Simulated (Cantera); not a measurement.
A freely propagating, adiabatic, planar premixed flame of C2H6 : O2 : N2 = 1 : 3.5 : 13.2 (molar parts), equivalence ratio 1.0, unburnt at 350 K and 3.70 bar; mixture-averaged transport, grid criteria slope 0.08 and curve 0.16, no radiation.

Model: GRI-Mech 3.0 (53 species, 325 reactions), integrated in Cantera. Burning velocities carry a grid error of a few per cent, more on coarse grids.

Question: Predict: laminar burning velocity; thermal thickness; peak x(H2); peak x(HO2); peak x(H2O2); peak x(CH2).

Answer: 
| Item | Result |
|---|---|
| laminar burning velocity | 38.7 cm/s |
| thermal thickness | 0.129 mm |
| peak x(H2) | 0.0156 |
| peak x(HO2) | 0.000506 |
| peak x(H2O2) | 0.000225 |
| peak x(CH2) | 4.21e-5 |
